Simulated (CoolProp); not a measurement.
Vapour-liquid equilibrium of R134a (1) + CF3OCH3 (HFE-143m) (2) at -13.65 °C; x and y are mole fractions of (1).

Model: multi-fluid Helmholtz-energy mixture model, Tillner-Roth 1994 and Akasaka 2012; pair parameters Bell 2016, in CoolProp.

```tsv
x	bubble pressure, mixture model (kPa)	bubble pressure, Raoult's law (kPa)	y, mixture model	y, Raoult's law
0.05	155.1	154.5	0.059	0.056
0.15	158.2	156.4	0.172	0.166
0.25	160.9	158.4	0.279	0.273
0.35	163.3	160.4	?	0.378
0.45	?	162.4	0.479	0.480
0.55	167.3	164.4	?	0.580
0.65	169.0	166.3	0.670	0.677
0.75	170.5	168.3	?	0.772
0.85	171.7	170.3	0.858	0.865
0.95	172.8	172.3	0.953	0.955
```

**Question.** What belongs in the gaps?

**Answer.** 
- 0.35, y, mixture model: 0.380
- 0.45, bubble pressure, mixture model (kPa): 165.4
- 0.55, y, mixture model: 0.575
- 0.75, y, mixture model: 0.764

The largest gap from Raoult's law is +1.8 % in bubble pressure, at x = 0.45. No azeotrope shows between x = 0.05 and 0.95.

Pair parameters are fitted to limited data, so mixtures are less certain than the pure fluids.
